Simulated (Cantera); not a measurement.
Fe2O3 + HCl + O2 (chemical vapour transport)

Input: 1 mol Fe2O3, 0.033 mol HCl, 0.012 mol O2.

These are equilibrium values from Cantera (NASA tables, ideal gas, pure condensed phases), not measurements of a reactor. Candidate condensed phases: Fe, FeCl2, FeCl3, FeO, Fe(OH)2, Fe(OH)3, Fe2O3, Fe3O4, H2O; 22 gas species. Mutual solubility and eutectic melting of coexisting phases are not modelled. Rates play no part.

Problem. Map the stable condensed phases over T = 975, 1025, 1075, 1125, 1175, 1225, 1275, 1325, 1375, 1425, 1475, 1525, 1575 K and P in Pa = 1000, 3200, 10000, 32000, 100000, 320000, 1000000.

Solution. 
```
T in K \ P in Pa
            1000    3200   10000   32000  100000  320000 1000000
   1575        A       A       B       C       C       C       C
   1525        A       B       C       C       C       C       C
   1475        B       C       C       C       C       C       C
   1425        C       C       C       C       C       C       C
   1375        C       C       C       C       C       C       C
   1325        C       C       C       C       C       C       C
   1275        C       C       C       C       C       C       C
   1225        C       C       C       C       C       C       C
   1175        C       C       C       C       C       C       C
   1125        C       C       C       C       C       C       C
   1075        C       C       C       C       C       C       C
   1025        C       C       C       C       C       C       C
    975        C       C       C       C       C       C       C
```
A: Fe3O4; B: Fe2O3 + Fe3O4; C: Fe2O3.
